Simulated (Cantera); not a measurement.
Input: 1 mol SiC, 0.0017 mol H2O, 2.7 mol H2.

Method: chemical equilibrium by Gibbs-energy minimisation in Cantera with the NASA 1993 tables (ideal gas, pure condensed phases). Candidate condensed phases: C, C6H6, C7H8, C8H18, H2O, Si, SiC, SiO2; 123 gas species. Mutual solubility and eutectic melting of coexisting phases are not modelled. The tables hold silica as quartz up to 1696 K and as liquid above; real silica turns to tridymite and cristobalite and melts near 1996 K. Gases not in the tables: Si(OH)4. Kinetics and transport are ignored.

Task: What condenses at these points (T in °C, P in Pa): (1625, 0.10); (1225, 130000); (1225, 42); (1375, 42); (1425, 0.10); (1625, 320); (1225, 2400)?

Result: 
```tsv
T (°C)	P in Pa	condensed phases	Si condensed (%)
1625	0.10	C	0.0
1225	130000	SiC + SiO2	100.0
1225	42	SiC	99.9
1375	42	SiC	99.9
1425	0.10	C + SiC	97.1
1625	320	SiC	99.8
1225	2400	SiC	99.9
```
